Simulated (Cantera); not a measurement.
Input: 1 mol FeS, 5.6 mol O₂, 2.3 mol N₂.

Equilibrium computed with Cantera from the NASA thermochemical tables; the gas is ideal and each condensed phase is pure. Candidate condensed phases: Fe, FeO, FeS, FeSO₄, FeS₂, Fe₂O₃, Fe₂(SO₄)₃, Fe₃O₄, S; 19 gas species. Mutual solubility and eutectic melting of coexisting phases are not modelled. The numbers say what is thermodynamically allowed, not how fast it happens.

Stable condensed phases, one row left out:

```
T in °C \ P in Pa
            1000    2600    6700   17000   45000  120000  300000  770000 2000000
   1525        A       A       A       A       A       A       A       B       B
   1450        A       A       A       A       A       A       B       B       B
   1300        A       A       B       B       B       B       B       B       B
   1225        B       B       B       B       B       B       B       B       B
   1150        B       B       B       B       B       B       B       B       B
   1075        B       B       B       B       B       B       B       B       B
   1000        B       B       B       B       B       B       B       B       B
    925        B       B       B       B       B       B       B       B       B
    850        B       B       B       B       B       B       B       B       B
    775        B       B       B       B       B       B       B       B       C
    700        B       B       B       B       B       B       C       C       C
```

A: Fe₃O₄; B: Fe₂O₃; C: Fe₂O₃ + Fe₂(SO₄)₃.

Problem. Give the row for 1375 °C.

Solution. 1000: Fe₃O₄; 2600: Fe₃O₄; 6700: Fe₃O₄; 17000: Fe₃O₄; 45000: Fe₂O₃; 120000: Fe₂O₃; 300000: Fe₂O₃; 770000: Fe₂O₃; 2000000: Fe₂O₃.
